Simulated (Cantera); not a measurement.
Cantera run:

```python
import numpy as np
import cantera as ct

gas_names = [...]  # 139 gases of nasa_gas.yaml made of C, H, N, O, Ti
cond_names = """
    C(gr) C6H6(L) C7H8(L) C8H18(L),n-octa H2O(s) H2O(L) Ti(a) Ti(b) Ti(L) TiC(s) TiC(L) TiN(s) TiN(L)
    TiO(a) TiO(b) TiO(L) TiO2(ru) TiO2(L) Ti2O3(a) Ti2O3(b) Ti2O3(L) Ti3O5(a) Ti3O5(b) Ti3O5(L) Ti4O7(s)
    Ti4O7(L)
""".split()


# ... load() reads the species with a 1 bar reference pressure and builds the phases ...
atoms = {
    'Ti(OiPr)4': {'Ti': 1, 'C': 12, 'H': 28, 'O': 4},
    'NH3': {'N': 1, 'H': 3},
    'N2': {'N': 2},
}
top_T = {'C(gr)': 4500}  # K; cautious upper limits of use, not melting points


# ... equilibrate(T, P, feed) seeds the gas with the atoms and calls Mixture.equilibrate('TP', solver="vcs", rtol=1e-11, max_steps=5000) ...
results = []
feed = {'Ti(OiPr)4': 1, 'NH3': 4.2, 'N2': 67}  # mol
T = 1675  # K
P = 290  # Pa
mix = equilibrate(T, P, feed)
results.append((T, P, feed, dict(zip(mix.species_names, mix.species_moles))))
print(gas.report(threshold=0.001))
for i in range(1, mix.n_phases):
    print(f"{mix.phase(i).name:16s} {mix.phase_moles(i):12.5e} mol")
```

It prints:

```
       temperature   1675 K
          pressure   290 Pa
           density   0.00046578 kg/m^3
  mean mol. weight   22.368 kg/kmol
   phase of matter   gas

                          1 kg             1 kmol
                     ---------------   ---------------
          enthalpy        1.7738e+06        3.9676e+07  J
   internal energy        1.1512e+06         2.575e+07  J
           entropy             12819        2.8674e+05  J/K
    Gibbs function       -1.9698e+07       -4.4062e+08  J
 heat capacity c_p            1556.9             34825  J/K
 heat capacity c_v            1185.2             26510  J/K

                      mass frac. Y      mole frac. X     chem. pot. / RT
                     ---------------   ---------------   ---------------
                CO          0.053602          0.042805           -44.044
                 H        4.5164e-05         0.0010022           -13.153
               HCN         0.0015389         0.0012737           -31.806
                H2          0.019474           0.21607           -26.305
                N2           0.92528            0.7388           -32.504
     [ +134 minor]        5.8083e-05        4.8581e-05

C(gr)             6.87526e+00 mol
Ti(b)             0.00000e+00 mol
TiC(s)            1.00000e+00 mol
TiN(s)            0.00000e+00 mol
TiO(b)            0.00000e+00 mol
TiO2(ru)          0.00000e+00 mol
Ti2O3(b)          0.00000e+00 mol
Ti3O5(b)          0.00000e+00 mol
Ti4O7(s)          0.00000e+00 mol
```

Method: chemical equilibrium by Gibbs-energy minimisation in Cantera with the NASA 1993 tables (ideal gas, pure condensed phases). The feed counts by its element totals alone. TiC: taken at fixed stoichiometry.
